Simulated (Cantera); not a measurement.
A closed system holds: 1 mol SiC, 0.09 mol N2O, a varied amount of H2, held at 0.510 bar.

Cantera equilibrium calculation (NASA polynomials, part measured and part estimated; ideal gas, pure solids and liquids). Candidate condensed phases: C, C6H6, C7H8, C8H18, H2O, Si, SiC, SiO2, Si2N2O, Si3N4; 151 gas species. Mutual solubility and eutectic melting of coexisting phases are not modelled. Rates play no part.

Stable condensed phases, one row left out:

```
T in K \ n(H2) in mol
         1.8 2.7 4.1 6.3 9.7  15  23  35  54  83 130
   1773    A   A   A   A   A   A   B   B   B   B   B
   1673    A   A   A   A   A   A   A   A   A   B   B
   1623    C   A   A   A   A   A   A   A   A   A   A
   1573    C   C   C   A   A   A   A   A   A   A   A
   1523    C   C   C   C   C   A   A   A   A   A   A
   1473    C   C   C   C   C   C   C   A   A   A   A
   1423    C   C   C   C   C   C   C   C   A   A   A
   1373    C   C   C   C   C   C   C   C   A   A   A
   1323    C   C   C   C   C   C   C   C   A   A   A
   1273    C   C   C   C   C   C   C   C   A   A   A
   1223    C   C   C   C   C   C   C   A   A   A   A
   1173    C   C   C   C   C   C   A   A   A   A   A
```

A: SiC + Si2N2O; B: SiC; C: C + SiC + Si2N2O.

Give the row for 1723 K.

1.8: SiC + Si2N2O; 2.7: SiC + Si2N2O; 4.1: SiC + Si2N2O; 6.3: SiC + Si2N2O; 9.7: SiC + Si2N2O; 15: SiC + Si2N2O; 23: SiC + Si2N2O; 35: SiC + Si2N2O; 54: SiC; 83: SiC; 130: SiC.
